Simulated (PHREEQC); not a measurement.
PHREEQC input (ion-association model, phreeqc.dat):

```
SOLUTION 1
  temp 20
  units mol/kgw
  pH 7 charge
  Br 0.0026
  Li 0.0026
  Cl 0.001886
  Mn(2) 0.00092
  Na 4.6e-05
END
```

Output (species under 1e-10 mol/kgw left out):

```
Initial solution 1.

-----------------------------Solution composition------------------------------

	Elements           Molality       Moles

	Br                2.600e-03   2.600e-03
	Cl                1.886e-03   1.886e-03
	Li                2.600e-03   2.600e-03
	Mn(2)             9.200e-04   9.200e-04
	Na                4.600e-05   4.600e-05

----------------------------Description of solution----------------------------

                                       pH  =   6.867      Charge balance
                                       pe  =   4.000
    Specific Conductance (µS/cm,  20°C)  = 448
                        Density (g/cm³)  =   0.99847
                               Volume (L)  =   1.00188
                        Activity of water  =   1.000
                 Ionic strength (mol/kgw)  =   5.396e-03
                       Mass of water (kg)  =   1.000e+00
                 Total alkalinity (eq/kg)  =  -2.928e-19
                       Temperature (°C)  =  20.00
                  Electrical balance (eq)  =   3.207e-15
 Percent error, 100*(Cat-|An|)/(Cat+|An|)  =   0.00
                               Iterations  =   4
                                  Total H  = 1.110124e+02
                                  Total O  = 5.550622e+01

----------------------------Distribution of species----------------------------

                                               Log       Log       Log    mole V
   Species          Molality    Activity  Molality  Activity     Gamma  cm³/mol

   H+              1.459e-07   1.360e-07    -6.836    -6.867    -0.031      0.00
   OH-             5.447e-08   5.034e-08    -7.264    -7.298    -0.034     -4.29
   H2O             5.551e+01   9.999e-01     1.744    -0.000     0.000     18.05
Br            2.600e-03
   Br-             2.600e-03   2.401e-03    -2.585    -2.620    -0.035     24.34
Cl            1.886e-03
   Cl-             1.881e-03   1.739e-03    -2.726    -2.760    -0.034     17.94
   MnCl+           5.186e-06   4.805e-06    -5.285    -5.318    -0.033     -4.41
   MnCl2           3.643e-09   3.647e-09    -8.439    -8.438     0.001     92.48
Li            2.600e-03
   Li+             2.600e-03   2.413e-03    -2.585    -2.617    -0.032     -1.23
Mn(2)         9.200e-04
   Mn+2            9.147e-04   6.783e-04    -3.039    -3.169    -0.130    -20.31
   MnCl+           5.186e-06   4.805e-06    -5.285    -5.318    -0.033     -4.41
   MnOH+           9.142e-08   8.470e-08    -7.039    -7.072    -0.033     (0)
   MnCl2           3.643e-09   3.647e-09    -8.439    -8.438     0.001     92.48
Na            4.600e-05
   Na+             4.600e-05   4.260e-05    -4.337    -4.371    -0.033     -1.70

------------------------------Saturation indices-------------------------------

  Phase               SI** log IAP   log K(293 K,   1 atm)

  H2(g)           -21.77    -24.86   -3.09  H2
  H2O(g)           -1.63     -0.00    1.63  H2O
  Halite           -8.70     -7.13    1.57  NaCl
  Hausmannite      -8.86     53.43   62.29  Mn3O4
  Manganite        -3.91     21.43   25.34  MnOOH
  O2(g)           -41.44    -44.30   -2.85  O2
  Pyrochroite      -4.64     10.56   15.20  Mn(OH)2
  Pyrolusite       -9.90     32.30   42.19  MnO2:H2O

**For a gas, SI = log10(fugacity). Fugacity = pressure * phi / 1 atm.
  For ideal gases, phi = 1.
```

Precipitation was switched off in this run. Rows of some solids may be left out of the saturation table. The pe isn't typed and stays at its default of 4, so the indices of metals, sulfur and redox gases mean little.
